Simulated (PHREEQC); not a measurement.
PHREEQC input (Pitzer model, pitzer.dat):

```
SOLUTION 1
  temp 25
  units mol/kgw
  pH 7 charge
  Cl 1.1
  Na 1.1
  B 0.0077
  Br 2.7
  K 2.7
END
```

Output:

```
Initial solution 1.

-----------------------------Solution composition------------------------------

	Elements           Molality       Moles

	B                 7.700e-03   7.700e-03
	Br                2.700e+00   2.700e+00
	Cl                1.100e+00   1.100e+00
	K                 2.700e+00   2.700e+00
	Na                1.100e+00   1.100e+00

----------------------------Description of solution----------------------------

                                       pH  =   5.488      Charge balance
                                       pe  =   4.000
    Specific Conductance (µS/cm,  25°C)  = 225241
                        Density (g/cm³)  =   1.23095
                               Volume (L)  =   1.12602
                        Activity of water  =   0.871
                 Ionic strength (mol/kgw)  =   3.800e+00
                       Mass of water (kg)  =   1.000e+00
                 Total alkalinity (eq/kg)  =   7.559e-16
                       Temperature (°C)  =  25.00
                  Electrical balance (eq)  =   1.633e-14
 Percent error, 100*(Cat-|An|)/(Cat+|An|)  =   0.00
                               Iterations  =  15
                         Gamma iterations  =   6
                      Osmotic coefficient  =   1.01017
                         Density of water  =   0.99704
                                  Total H  = 1.110355e+02
                                  Total O  = 5.552932e+01

----------------------------Distribution of species----------------------------

                                                    MacInnes  MacInnes
                                MacInnes       Log       Log       Log    mole V
   Species          Molality    Activity  Molality  Activity     Gamma  cm³/mol

   H+              1.633e-06   3.250e-06    -5.787    -5.488     0.299      0.00
   OH-             4.958e-09   2.712e-09    -8.305    -8.567    -0.262      1.84
   H2O             5.551e+01   8.707e-01     1.744    -0.060     0.000     18.07
B             7.700e-03
   B(OH)3          7.698e-03   3.567e-03    -2.114    -2.448    -0.334     39.23
   B(OH)4-         1.624e-06   5.513e-07    -5.789    -6.259    -0.469     (0)
   B3O3(OH)4-      4.096e-09   5.463e-10    -8.388    -9.263    -0.875     (0)
   B4O5(OH)4-2     3.842e-13   1.706e-15   -12.415   -14.768    -2.352     (0)
Br            2.700e+00
   Br-             2.700e+00   1.690e+00     0.431     0.228    -0.203     25.98
Cl            1.100e+00
   Cl-             1.100e+00   6.331e-01     0.041    -0.199    -0.240     19.72
K             2.700e+00
   K+              2.700e+00   1.669e+00     0.431     0.222    -0.209     11.16
Na            1.100e+00
   Na+             1.100e+00   9.371e-01     0.041    -0.028    -0.070      0.71

------------------------------Saturation indices-------------------------------

  Phase               SI** log IAP   log K(298 K,   1 atm)

  Borax           -11.64      0.83   12.46  Na2(B4O5(OH)4):8H2O
  Boric_acid,s     -2.42     -2.45   -0.03  B(OH)3
  H2O(g)           -1.56     -0.06    1.50  H2O
  Halite           -1.81     -0.23    1.58  NaCl
  K2B4O7:4H2O     -12.22      1.69   13.91  K2B4O7:4H2O
  KB5O8:4H2O      -11.02     -6.35    4.67  KB5O8:4H2O
  NaB5O8:5H2O     -12.55     -6.66    5.89  NaB5O8:5H2O
  NaBO2:4H2O       -6.74      2.83    9.57  NaBO2:4H2O
  Sylvite          -0.88      0.02    0.90  KCl

**For a gas, SI = log10(fugacity). Fugacity = pressure * phi / 1 atm.
  For ideal gases, phi = 1.
```

This is a speciation only: nothing precipitates in the calculation. In brines, pH and single-ion activities rest on the MacInnes convention. Rows of some solids may be left out of the saturation table. The pe isn't typed and stays at its default of 4, so the indices of metals, sulfur and redox gases mean little.
